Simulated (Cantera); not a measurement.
Feed: 1 mol C₂H₄, 0.014 mol O₂, 0.24 mol N₂, held at 32.0 Pa.

Equilibrium computed with Cantera from the NASA thermochemical tables; the gas is ideal and each condensed phase is pure. Candidate condensed phases: C, C₆H₆, C₇H₈, C₈H₁₈, H₂O; 136 gas species. Equilibrium is a limit: real reactors are often held back by kinetics, nucleation or transport.

Task: At 1602 °C, list the 7 most abundant gas species with their mole fractions, and the condensed phases.

Result: H₂ 0.848, N₂ 0.103, H 0.0338, CO 0.0121, HCN 0.00257, C₂H₂ (acetylene) 0.000269, HNC 0.000115. Condensed: C(graphite).
